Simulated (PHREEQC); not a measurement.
Part of a PHREEQC output (ion-association model, phreeqc.dat) (species under 1e-09 mol/kgw left out):

```
Initial solution 1.

-----------------------------Solution composition------------------------------

	Elements           Molality       Moles

	Ba                2.006e-05   2.006e-05
	Ca                5.473e-03   5.473e-03
	Cl                7.826e-03   7.826e-03
	Cu(2)             1.121e-04   1.121e-04
	Fe(3)             8.196e-05   8.196e-05
	K                 1.263e-03   1.263e-03
	Mg                2.834e-03   2.834e-03
	Na                6.099e-03   6.099e-03
	S(6)              8.685e-03   8.685e-03

----------------------------Description of solution----------------------------

                                       pH  =   3.300
                                       pe  =  12.000
    Specific Conductance (µS/cm,  60°C)  = 4392
                        Density (g/cm³)  =   0.98460
                               Volume (L)  =   1.01727
                        Activity of water  =   0.999
                 Ionic strength (mol/kgw)  =   3.097e-02
                       Mass of water (kg)  =   1.000e+00
                 Total alkalinity (eq/kg)  =  -1.031e-03
                       Temperature (°C)  =  60.00
                  Electrical balance (eq)  =   1.576e-04
 Percent error, 100*(Cat-|An|)/(Cat+|An|)  =   0.40
                               Iterations  =   6
                                  Total H  = 1.110135e+02
                                  Total O  = 5.554106e+01

----------------------------Distribution of species----------------------------

                                               Log       Log       Log    mole V
   Species          Molality    Activity  Molality  Activity     Gamma  cm³/mol

   H+              5.792e-04   5.012e-04    -3.237    -3.300    -0.063      0.00
   H2O             5.551e+01   9.995e-01     1.744    -0.000     0.000     18.32
Ba            2.006e-05
   Ba+2            1.189e-05   5.872e-06    -4.925    -5.231    -0.306    -11.04
   BaSO4           8.169e-06   8.228e-06    -5.088    -5.085     0.003     (0)
Ca            5.473e-03
   Ca+2            4.142e-03   2.116e-03    -2.383    -2.675    -0.292    -17.81
   CaSO4           1.321e-03   1.330e-03    -2.879    -2.876     0.003      8.37
   CaHSO4+         9.734e-06   8.159e-06    -5.012    -5.088    -0.077     (0)
Cl            7.826e-03
   Cl-             7.821e-03   6.526e-03    -2.107    -2.185    -0.079     18.24
   CuCl+           4.006e-06   3.349e-06    -5.397    -5.475    -0.078     -5.18
   FeCl+2          1.907e-07   9.624e-08    -6.720    -7.017    -0.297     (0)
   CuCl2           1.635e-08   1.647e-08    -7.786    -7.783     0.003     58.02
   FeCl2+          1.233e-09   1.039e-09    -8.909    -8.983    -0.074     (0)
Cu(2)         1.121e-04
   Cu+2            7.910e-05   4.113e-05    -4.102    -4.386    -0.284    -26.92
   CuSO4           2.894e-05   2.915e-05    -4.538    -4.535     0.003     15.99
   CuCl+           4.006e-06   3.349e-06    -5.397    -5.475    -0.078     -5.18
   CuCl2           1.635e-08   1.647e-08    -7.786    -7.783     0.003     58.02
Fe(3)         8.196e-05
   Fe(OH)2+        3.773e-05   3.190e-05    -4.423    -4.496    -0.073     (0)
   FeOH+2          2.917e-05   1.473e-05    -4.535    -4.832    -0.297     (0)
   FeSO4+          1.316e-05   1.109e-05    -4.881    -4.955    -0.074     (0)
   Fe(SO4)2-       9.149e-07   7.669e-07    -6.039    -6.115    -0.077     (0)
   Fe+3            6.648e-07   1.809e-07    -6.177    -6.743    -0.565     (0)
   FeCl+2          1.907e-07   9.624e-08    -6.720    -7.017    -0.297     (0)
   FeHSO4+2        3.550e-08   1.753e-08    -7.450    -7.756    -0.306     (0)
   Fe(OH)3         3.187e-08   3.210e-08    -7.497    -7.493     0.003     (0)
   Fe2(OH)2+4      2.691e-08   1.600e-09    -7.570    -8.796    -1.226     (0)
   FeCl2+          1.233e-09   1.039e-09    -8.909    -8.983    -0.074     (0)
K             1.263e-03
   K+              1.222e-03   1.018e-03    -2.913    -2.992    -0.079      9.88
   KSO4-           4.087e-05   3.455e-05    -4.389    -4.462    -0.073     34.44
Mg            2.834e-03
   Mg+2            1.612e-03   8.382e-04    -2.793    -3.077    -0.284    -22.64
   MgSO4           1.222e-03   1.231e-03    -2.913    -2.910     0.003      6.72
Na            6.099e-03
   Na+             5.997e-03   5.047e-03    -2.222    -2.297    -0.075     -0.08
   NaSO4-          1.020e-04   8.626e-05    -3.991    -4.064    -0.073     12.84
S(6)          8.685e-03
   SO4-2           5.555e-03   2.796e-03    -2.255    -2.553    -0.298     16.75
   CaSO4           1.321e-03   1.330e-03    -2.879    -2.876     0.003      8.37
   MgSO4           1.222e-03   1.231e-03    -2.913    -2.910     0.003      6.72
   HSO4-           3.827e-04   3.208e-04    -3.417    -3.494    -0.077     41.56
   NaSO4-          1.020e-04   8.626e-05    -3.991    -4.064    -0.073     12.84
   KSO4-           4.087e-05   3.455e-05    -4.389    -4.462    -0.073     34.44
   CuSO4           2.894e-05   2.915e-05    -4.538    -4.535     0.003     15.99
   FeSO4+          1.316e-05   1.109e-05    -4.881    -4.955    -0.074     (0)
   CaHSO4+         9.734e-06   8.159e-06    -5.012    -5.088    -0.077     (0)
   BaSO4           8.169e-06   8.228e-06    -5.088    -5.085     0.003     (0)
   Fe(SO4)2-       9.149e-07   7.669e-07    -6.039    -6.115    -0.077     (0)
   FeHSO4+2        3.550e-08   1.753e-08    -7.450    -7.756    -0.306     (0)

------------------------------Saturation indices-------------------------------

  Phase               SI** log IAP   log K(333 K,   1 atm)

  Barite            1.80     -7.78   -9.58  BaSO4
  Fe(OH)3(a)       -1.73      3.16    4.89  Fe(OH)3
  Goethite          5.27      3.16   -2.12  FeOOH
  Gypsum           -0.57     -5.23   -4.65  CaSO4:2H2O
  H2(g)           -30.75    -33.89   -3.14  H2
  H2O(g)           -0.71     -0.00    0.71  H2O
  Halite           -6.08     -4.48    1.60  NaCl
  Hematite         12.70      6.31   -6.38  Fe2O3
  Jarosite-K        3.09     -8.53  -11.62  KFe3(SO4)2(OH)6
  O2(g)           -11.44    -14.50   -3.06  O2
  Sylvite          -6.23     -5.18    1.06  KCl

**For a gas, SI = log10(fugacity). Fugacity = pressure * phi / 1 atm.
  For ideal gases, phi = 1.
```

Q: What share of the Na does its main species hold, and what mean charge does dissolved Na carry?

A: Na+ holds 98 % of the Na; over all its species the charge per Na is 0.97.

This is a speciation only: nothing precipitates in the calculation. Saturation is exceeded, for instance for Barite, Jarosite-K; the values hold only as long as no solid forms. Away from 25 °C the constants follow the database's enthalpies or fits; those with neither stay at their 25 °C values. Rows of some solids may be left out of the saturation table. Solids whose constants lack an enthalpy keep their 25 °C log K in the table.
